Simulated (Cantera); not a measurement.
A perfectly stirred reactor is fed with 0.486 % C2H4, 0.396 % O2, 99.1 % N2, at 0.650 bar; it is held at 1473 K, and followed from long to short residence time.

Cantera simulation using GRI-Mech 3.0 (53 species, 325 reactions); the numbers are that mechanism's predictions, not measurements. GRI-Mech 3.0 was tuned for natural gas; its chemistry of ethylene as a main component is partial and can be far from experiment.

One state of this run: x C2H4 = 0.000330; x O2 = 0.000526; x CO2 = 0.000430; x H2 = 0.00389; x C2H2 = 0.00237. x: mole fraction; the columns are a selection and need not sum to one.

Question: Which value of τ (s) does it belong to?
A) 0.00099
B) 0.015
C) 3.2
D) 12

Answer: B, 0.015
